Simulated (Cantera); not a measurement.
Feed: 1 mol TiCl4, 21 mol N2, at 1500 K and 79.0 Pa.

Cantera equilibrium calculation (NASA polynomials, part measured and part estimated; ideal gas, pure solids and liquids). Candidate condensed phases: Ti, TiCl2, TiCl3, TiCl4, TiN; 9 gas species. The tables' values for TiCl2 are old estimates; treat these amounts as uncertain. Rates play no part.

Base state: N2 0.942, TiCl4 0.0314, TiCl3 0.0135, Cl 0.0134, Cl2 4.16e-5, TiCl2 1.13e-5 (mole fractions); condensed: gas only.

Problem. What changes in the equilibrium state with this change: pressure from 79.0 Pa to 300 Pa?

Solution. 
```
species   before    after
-------  -------  -------
N2         0.942    0.947
TiCl4     0.0314   0.0375
TiCl3     0.0135  0.00759
Cl        0.0134  0.00750
TiCl2    1.13e-5  2.99e-6
Cl2      4.16e-5  4.94e-5
```

Problem. What changes in the equilibrium state with this change: temperature from 1500 K to 1750 K?

Solution. 
| species | before | after |
|---|---|---|
| N2 | 0.942 | 0.916 |
| Cl | 0.0134 | 0.0400 |
| TiCl3 | 0.0135 | 0.0374 |
| TiCl4 | 0.0314 | 0.00493 |
| TiCl2 | 1.13e-5 | 0.00134 |
| Cl2 | 4.16e-5 | 2.05e-5 |
